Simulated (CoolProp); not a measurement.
CF3OCH3 (HFE-143m) along the isotherm 267.8 K: density (kg/m³) from the reference equation and from simpler models built on Tc = 377.9 K, pc = 3.645 MPa, ω = 0.289; each cubic takes its own stable root.

Values from CoolProp's reference Helmholtz-energy equation of state, Akasaka 2012.

| p (MPa) | phase | reference |
|---|---|---|
| 0.6 | liquid | 1187 |
| 1.2 | liquid | 1189 |
| 1.8 | liquid | 1191 |
| 2.4 | liquid | 1193 |
| 3 | liquid | 1195 |
| 3.6 | liquid | 1197 |
| 4.2 | liquid | 1199 |
| 4.8 | liquid | 1201 |
| 5.4 | liquid | 1203 |
| 6 | liquid | 1205 |
| 6.6 | liquid | 1207 |
| 7.2 | liquid | 1209 |

How far does each simpler model (van der Waals, Redlich-Kwong, Soave-Redlich-Kwong, Peng-Robinson) lie from the reference over these 12 states: mean and median of the absolute difference, and the worst?


- van der Waals: mean 47.7 %, median 43.2 %, worst -97.4 % at 267.8 K and 0.6 MPa
- Redlich-Kwong: mean 18.8 %, median 18.7 %, worst -19.7 % at 267.8 K and 0.6 MPa
- Soave-Redlich-Kwong: mean 15.4 %, median 15.4 %, worst -15.9 % at 267.8 K and 0.6 MPa
- Peng-Robinson: mean 4.5 %, median 4.4 %, worst -4.8 % at 267.8 K and 0.6 MPa

At some of these states van der Waals gives the other phase, because its saturation line lies elsewhere.
